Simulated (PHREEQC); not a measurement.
Part of a PHREEQC output (ion-association model, phreeqc.dat) (species under 1e-09 mol/kgw left out):

```
Initial solution 1.

-----------------------------Solution composition------------------------------

	Elements           Molality       Moles

	Ca                2.600e-02   2.600e-02
	Cl                5.200e-02   5.200e-02
	S(6)              1.700e-02   1.700e-02
	Zn                1.700e-02   1.700e-02

----------------------------Description of solution----------------------------

                                       pH  =   5.562      Charge balance
                                       pe  =   4.000
    Specific Conductance (µS/cm,  25°C)  = 6889
                        Density (g/cm³)  =   1.00217
                               Volume (L)  =   1.00345
                        Activity of water  =   0.998
                 Ionic strength (mol/kgw)  =   1.127e-01
                       Mass of water (kg)  =   1.000e+00
                 Total alkalinity (eq/kg)  =  -2.300e-15
                       Temperature (°C)  =  25.00
                  Electrical balance (eq)  =   2.661e-11
 Percent error, 100*(Cat-|An|)/(Cat+|An|)  =   0.00
                               Iterations  =   6
                                  Total H  = 1.110124e+02
                                  Total O  = 5.557422e+01

----------------------------Distribution of species----------------------------

                                               Log       Log       Log    mole V
   Species          Molality    Activity  Molality  Activity     Gamma  cm³/mol

   H+              3.338e-06   2.739e-06    -5.477    -5.562    -0.086      0.00
   OH-             4.903e-09   3.689e-09    -8.309    -8.433    -0.124     -3.70
   H2O             5.551e+01   9.982e-01     1.744    -0.001     0.000     18.07
Ca            2.600e-02
   Ca+2            2.157e-02   8.146e-03    -1.666    -2.089    -0.423    -17.40
   CaSO4           4.432e-03   4.548e-03    -2.353    -2.342     0.011      7.50
   CaHSO4+         1.057e-07   8.187e-08    -6.976    -7.087    -0.111     (0)
Cl            5.200e-02
   Cl-             5.132e-02   3.890e-02    -1.290    -1.410    -0.120     18.36
   ZnCl+           6.365e-04   4.842e-04    -3.196    -3.315    -0.119    -14.11
   ZnCl2           1.922e-05   1.972e-05    -4.716    -4.705     0.011    102.03
   ZnOHCl          2.116e-06   2.171e-06    -5.675    -5.663     0.011     (0)
   ZnCl3-          1.132e-06   8.607e-07    -5.946    -6.065    -0.119     16.40
   ZnCl4-2         4.637e-08   1.678e-08    -7.334    -7.775    -0.441    146.67
S(6)          1.700e-02
   SO4-2           8.767e-03   3.140e-03    -2.057    -2.503    -0.446     15.66
   CaSO4           4.432e-03   4.548e-03    -2.353    -2.342     0.011      7.50
   ZnSO4           3.317e-03   3.404e-03    -2.479    -2.468     0.011     21.71
   Zn(SO4)2-2      2.414e-04   8.688e-05    -3.617    -4.061    -0.444    -11.16
   HSO4-           1.079e-06   8.360e-07    -5.967    -6.078    -0.111     40.55
   CaHSO4+         1.057e-07   8.187e-08    -6.976    -7.087    -0.111     (0)
Zn            1.700e-02
   Zn+2            1.278e-02   4.625e-03    -1.893    -2.335    -0.441    -24.65
   ZnSO4           3.317e-03   3.404e-03    -2.479    -2.468     0.011     21.71
   ZnCl+           6.365e-04   4.842e-04    -3.196    -3.315    -0.119    -14.11
   Zn(SO4)2-2      2.414e-04   8.688e-05    -3.617    -4.061    -0.444    -11.16
   ZnCl2           1.922e-05   1.972e-05    -4.716    -4.705     0.011    102.03
   ZnOH+           2.386e-06   1.848e-06    -5.622    -5.733    -0.111     (0)
   ZnOHCl          2.116e-06   2.171e-06    -5.675    -5.663     0.011     (0)
   ZnCl3-          1.132e-06   8.607e-07    -5.946    -6.065    -0.119     16.40
   ZnCl4-2         4.637e-08   1.678e-08    -7.334    -7.775    -0.441    146.67
   Zn(OH)2         7.538e-09   7.736e-09    -8.123    -8.111     0.011     (0)

------------------------------Saturation indices-------------------------------

  Phase               SI** log IAP   log K(298 K,   1 atm)

  Gypsum           -0.01     -4.59   -4.58  CaSO4:2H2O
  H2(g)           -19.17    -22.27   -3.10  H2
  H2O(g)           -1.50     -0.00    1.50  H2O
  O2(g)           -44.94    -47.83   -2.89  O2
  Zn(OH)2(e)       -2.71      8.79   11.50  Zn(OH)2

**For a gas, SI = log10(fugacity). Fugacity = pressure * phi / 1 atm.
  For ideal gases, phi = 1.
```

Question: What share of the Ca does its main species hold, and what mean charge does dissolved Ca carry?

Answer: Ca+2 holds 83 % of the Ca; over all its species the charge per Ca is 1.66.

No solid was allowed to form. Rows of some solids may be left out of the saturation table. The pe isn't typed and stays at its default of 4, so the indices of metals, sulfur and redox gases mean little.
